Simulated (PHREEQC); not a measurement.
Predominance of As at 25 °C: total As 2e-05 mol/kgw, in an inert sodium salt; pH is set by adding NaOH or an inert acid, and the ionic strength runs from 0.0011 to 0.14 mol/kgw over the map. No CO2 enters from the air. The second axis is pe, inside the stability field of water, with full redox equilibrium. Only these solids could form: Arsenolite, As_native.  Each point names the form that holds most of the As.

Equilibrium calculation in PHREEQC: ion-association model, wateq4f.dat.

Question: At pe = -11.5, how does the predominant form change with pH (grid from 12 to 13, step 1)?

Answer: As_native (solid) at pH 12; H2AsO3- at pH 13.

Question: At pe = 11, how does the predominant form change with pH (grid from 1 to 9, step 1)?

Answer: H3AsO4 (aq) at pH 1 to 2; H2AsO4- at pH 3 to 7; HAsO4-2 at pH 8 to 9.

Phases and species missing from the database can't appear, and slow reactions may keep a real system off this map.
